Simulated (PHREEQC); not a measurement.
PHREEQC input (ion-association model, wateq4f.dat):

```
SOLUTION_SPECIES
  PO4-3 + 3H+ = H3PO4  # constants of phreeqc.dat
    -log_k 21.721
    -delta_h -10.1 kJ
SOLUTION 1
  temp 25
  units mmol/kgw
  pH 7 charge
  P 29.5
  Na 30.3
  K 3
  Cl 2.3
END
```

Output (species under 1e-12 mol/kgw left out):

```
Initial solution 1.

-----------------------------Solution composition------------------------------

	Elements           Molality       Moles

	Cl                2.300e-03   2.300e-03
	K                 3.000e-03   3.000e-03
	Na                3.030e-02   3.030e-02
	P                 2.950e-02   2.950e-02

----------------------------Description of solution----------------------------

                                       pH  =   5.705      Charge balance
                                       pe  =   4.000
                        Activity of water  =   0.999
                 Ionic strength (mol/kgw)  =   3.472e-02
                       Mass of water (kg)  =   1.000e+00
                 Total alkalinity (eq/kg)  =   1.500e-03
                       Temperature (°C)  =  25.00
                  Electrical balance (eq)  =  -2.709e-13
 Percent error, 100*(Cat-|An|)/(Cat+|An|)  =  -0.00
                               Iterations  =   8
                                  Total H  = 1.110699e+02
                                  Total O  = 5.562422e+01

----------------------------Distribution of species----------------------------

                                               Log       Log       Log    mole V
   Species          Molality    Activity  Molality  Activity     Gamma  cm³/mol

   H+              2.271e-06   1.972e-06    -5.644    -5.705    -0.061      0.00
   OH-             6.072e-09   5.071e-09    -8.217    -8.295    -0.078     (0)
   H2O             5.551e+01   9.989e-01     1.744    -0.000     0.000     18.07
Cl            2.300e-03
   Cl-             2.300e-03   1.923e-03    -2.638    -2.716    -0.078     (0)
K             3.000e-03
   K+              2.996e-03   2.505e-03    -2.524    -2.601    -0.078     (0)
   KHPO4-          4.303e-06   3.650e-06    -5.366    -5.438    -0.071     (0)
Na            3.030e-02
   Na+             3.026e-02   2.553e-02    -1.519    -1.593    -0.074     (0)
   NaHPO4-         4.386e-05   3.721e-05    -4.358    -4.429    -0.071     (0)
P             2.950e-02
   H2PO4-          2.798e-02   2.374e-02    -1.553    -1.625    -0.071     (0)
   HPO4-2          1.461e-03   7.475e-04    -2.835    -3.126    -0.291     (0)
   NaHPO4-         4.386e-05   3.721e-05    -4.358    -4.429    -0.071     (0)
   H3PO4           6.838e-06   6.893e-06    -5.165    -5.162     0.003     (0)
   KHPO4-          4.303e-06   3.650e-06    -5.366    -5.438    -0.071     (0)
   PO4-3           7.719e-10   1.709e-10    -9.112    -9.767    -0.655     (0)

------------------------------Saturation indices-------------------------------

  Phase               SI** log IAP   log K(298 K,   1 atm)

  H2(g)           -19.41    -22.56   -3.15  H2
  H2O(g)           -1.51     -0.00    1.51  H2O
  Halite           -5.89     -4.31    1.58  NaCl
  O2(g)           -44.37    -47.26   -2.89  O2

**For a gas, SI = log10(fugacity). Fugacity = pressure * phi / 1 atm.
  For ideal gases, phi = 1.
```

No solid was allowed to form. H3PO4, which wateq4f.dat lacks, is added to it with the constant of phreeqc.dat. Rows of some solids may be left out of the saturation table. The pe isn't typed and stays at its default of 4, so the indices of metals, sulfur and redox gases mean little.
